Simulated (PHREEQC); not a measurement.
PHREEQC input (ion-association model, wateq4f.dat):

```
SOLUTION 1
  temp 75
  units mg/L
  pH 2.92
  pe 11.1
  Na 256
  K 21.7
  Ca 170
  Mg 115
  Cl 176 charge
  S(6) 1300 as SO4
  Sr 35.8
  Li 0.593
END
```

Output (species under 1e-12 mol/kgw left out):

```
Initial solution 1.

-----------------------------Solution composition------------------------------

	Elements           Molality       Moles

	Ca                4.250e-03   4.250e-03
	Cl                6.666e-03   6.666e-03  Charge balance
	K                 5.561e-04   5.561e-04
	Li                8.564e-05   8.564e-05
	Mg                4.740e-03   4.740e-03
	Na                1.116e-02   1.116e-02
	S(6)              1.356e-02   1.356e-02
	Sr                4.094e-04   4.094e-04

----------------------------Description of solution----------------------------

                                       pH  =   2.920
                                       pe  =  11.100
                        Activity of water  =   0.999
                 Ionic strength (mol/kgw)  =   3.610e-02
                       Mass of water (kg)  =   1.000e+00
                 Total alkalinity (eq/kg)  =  -3.188e-03
                       Temperature (°C)  =  75.00
                  Electrical balance (eq)  =  -7.477e-12
 Percent error, 100*(Cat-|An|)/(Cat+|An|)  =  -0.00
                               Iterations  =   8
                                  Total H  = 1.110156e+02
                                  Total O  = 5.556046e+01

----------------------------Distribution of species----------------------------

                                               Log       Log       Log    mole V
   Species          Molality    Activity  Molality  Activity     Gamma  cm³/mol

   H+              1.406e-03   1.202e-03    -2.852    -2.920    -0.068      0.00
   OH-             1.985e-10   1.622e-10    -9.702    -9.790    -0.088     (0)
   H2O             5.551e+01   9.993e-01     1.744    -0.000     0.000     18.48
Ca            4.250e-03
   Ca+2            2.827e-03   1.356e-03    -2.549    -2.868    -0.319     (0)
   CaSO4           1.394e-03   1.406e-03    -2.856    -2.852     0.004     (0)
   CaHSO4+         2.864e-05   2.360e-05    -4.543    -4.627    -0.084     (0)
Cl            6.666e-03
   Cl-             6.666e-03   5.455e-03    -2.176    -2.263    -0.087     (0)
K             5.561e-04
   K+              5.292e-04   4.331e-04    -3.276    -3.363    -0.087     (0)
   KSO4-           2.688e-05   2.237e-05    -4.571    -4.650    -0.080     (0)
Li            8.564e-05
   Li+             8.434e-05   7.056e-05    -4.074    -4.151    -0.077     (0)
   LiSO4-          1.293e-06   1.073e-06    -5.888    -5.969    -0.081     (0)
Mg            4.740e-03
   MgSO4           2.580e-03   2.602e-03    -2.588    -2.585     0.004     (0)
   Mg+2            2.160e-03   1.058e-03    -2.666    -2.976    -0.310     (0)
   MgOH+           1.816e-10   1.525e-10    -9.741    -9.817    -0.076     (0)
Na            1.116e-02
   Na+             1.091e-02   9.019e-03    -1.962    -2.045    -0.083     (0)
   NaSO4-          2.481e-04   2.065e-04    -3.605    -3.685    -0.080     (0)
S(6)          1.356e-02
   SO4-2           7.385e-03   3.483e-03    -2.132    -2.458    -0.326     (0)
   MgSO4           2.580e-03   2.602e-03    -2.588    -2.585     0.004     (0)
   HSO4-           1.753e-03   1.447e-03    -2.756    -2.839    -0.083     (0)
   CaSO4           1.394e-03   1.406e-03    -2.856    -2.852     0.004     (0)
   NaSO4-          2.481e-04   2.065e-04    -3.605    -3.685    -0.080     (0)
   SrSO4           1.432e-04   1.444e-04    -3.844    -3.840     0.004     (0)
   CaHSO4+         2.864e-05   2.360e-05    -4.543    -4.627    -0.084     (0)
   KSO4-           2.688e-05   2.237e-05    -4.571    -4.650    -0.080     (0)
   LiSO4-          1.293e-06   1.073e-06    -5.888    -5.969    -0.081     (0)
Sr            4.094e-04
   Sr+2            2.662e-04   1.284e-04    -3.575    -3.891    -0.317     (0)
   SrSO4           1.432e-04   1.444e-04    -3.844    -3.840     0.004     (0)

------------------------------Saturation indices-------------------------------

  Phase               SI** log IAP   log K(348 K,   1 atm)

  Brucite         -11.12      2.86   13.99  Mg(OH)2
  Celestite         0.55     -6.35   -6.90  SrSO4
  Epsomite         -3.59     -5.44   -1.84  MgSO4:7H2O
  Gypsum           -0.61     -5.33   -4.72  CaSO4:2H2O
  H2(g)           -28.04    -31.38   -3.34  H2
  H2O(g)           -0.40     -0.00    0.40  H2O
  Halite           -5.99     -4.31    1.68  NaCl
  Mirabilite       -7.44     -6.55    0.88  Na2SO4:10H2O
  O2(g)           -12.71    -15.81   -3.10  O2
  Portlandite     -16.56      2.97   19.54  Ca(OH)2
  Thenardite       -6.31     -6.55   -0.24  Na2SO4

**For a gas, SI = log10(fugacity). Fugacity = pressure * phi / 1 atm.
  For ideal gases, phi = 1.
```

Precipitation was switched off in this run. Saturation is exceeded, for instance for Celestite; the values hold only as long as no solid forms. Complexes and solids missing from the database can't appear. Constants without temperature data keep their 25 °C values here. Rows of some solids may be left out of the saturation table. Solids whose constants lack an enthalpy keep their 25 °C log K in the table.
